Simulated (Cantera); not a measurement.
An adiabatic, constant-pressure homogeneous reactor starts with C2H4 : O2 : N2 = 1 : 4.92 : 14.8 (molar parts), at 1025 K and 1350 Torr. Integrator tolerance rtol = 1e-08.

Model: GRI-Mech 3.0 (53 species, 325 reactions), integrated in Cantera. GRI-Mech 3.0 was tuned for natural gas; its chemistry of ethylene as a main component is partial and can be far from experiment.

### Question
What does this change do: initial temperature 1025 to 1498 K?

### Answer
```json
[
 {"quantity": "time of steepest temperature rise", "before": "66.6 ms", "after": "21.2 µs"},
 {"quantity": "temperature at 0.200 s", "before": "2495 K", "after": "2726 K"},
 {"quantity": "equilibrium temperature", "before": "2495 K", "after": "2726 K"},
 {"quantity": "x(C2H4) at 0.200 s", "before": "<1e-12 (gas-phase equilibrium <1e-12)", "after": "<1e-12 (gas-phase equilibrium <1e-12)"},
 {"quantity": "x(O2) at 0.200 s", "before": "0.0859 (gas-phase equilibrium 0.0859)", "after": "0.0848 (gas-phase equilibrium 0.0848)"},
 {"quantity": "x(HCO) at 0.200 s", "before": "1.39e-9 (gas-phase equilibrium 1.39e-9)", "after": "1.08e-8 (gas-phase equilibrium 1.08e-8)"},
 {"quantity": "x(CO) at 0.200 s", "before": "0.00804 (gas-phase equilibrium 0.00804)", "after": "0.0209 (gas-phase equilibrium 0.0209)"},
 {"quantity": "x(N2O) at 0.200 s", "before": "9.69e-7 (gas-phase equilibrium 9.69e-7)", "after": "1.38e-6 (gas-phase equilibrium 1.38e-6)"}
]
```

### Question
What does this change do: initial temperature 1025 to 1550 K?

### Answer
| quantity | before | after |
|---|---|---|
| time of steepest temperature rise | 66.6 ms | 17.0 µs |
| temperature at 0.200 s | 2495 K | 2749 K |
| equilibrium temperature | 2495 K | 2749 K |
| x(C2H4) at 0.200 s | <1e-12 (gas-phase equilibrium <1e-12) | <1e-12 (gas-phase equilibrium <1e-12) |
| x(O2) at 0.200 s | 0.0859 (gas-phase equilibrium 0.0859) | 0.0847 (gas-phase equilibrium 0.0847) |
| x(HCO) at 0.200 s | 1.39e-9 (gas-phase equilibrium 1.39e-9) | 1.27e-8 (gas-phase equilibrium 1.27e-8) |
| x(CO) at 0.200 s | 0.00804 (gas-phase equilibrium 0.00804) | 0.0225 (gas-phase equilibrium 0.0225) |
| x(N2O) at 0.200 s | 9.69e-7 (gas-phase equilibrium 9.69e-7) | 1.42e-6 (gas-phase equilibrium 1.42e-6) |
